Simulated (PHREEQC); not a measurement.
Solution (20 °C): 1.7 mmol/kgw NaHSO4 and 4.1 mmol/kgw (NH4)2CO3. Closed to the air; pH follows from the charge balance.

Model: ion-association model, wateq4f.dat, run in PHREEQC.

Each row changes one thing in this solution. Precipitation was switched off in this run.

```csv
case,pH,ionic strength (mol/kgw)
as made,9.01,0.00945
NaHSO4 replaced by Na2SiO3 at the same molality,___,0.00692
0.00073 mol/kgw H3AsO3 added,8.94,___
temperature from 20 to 80 °C,7.55,___
temperature from 20 to 40 °C,8.45,0.00918
0.0081 mol/kgw NH4F added,8.68,___
(NH4)2CO3 left out,2.84,0.00477
```

Fill in the missing entries.


- NaHSO4 replaced by Na2SiO3 at the same molality, pH: 9.78
- 0.00073 mol/kgw H3AsO3 added, ionic strength (mol/kgw): 0.00965
- temperature from 20 to 80 °C, ionic strength (mol/kgw): 0.00885
- 0.0081 mol/kgw NH4F added, ionic strength (mol/kgw): 0.0172

Some of these states are supersaturated (in Quartz (slow to form), Chalcedony (slow to form), for instance). Constants without temperature data keep their 25 °C values here.
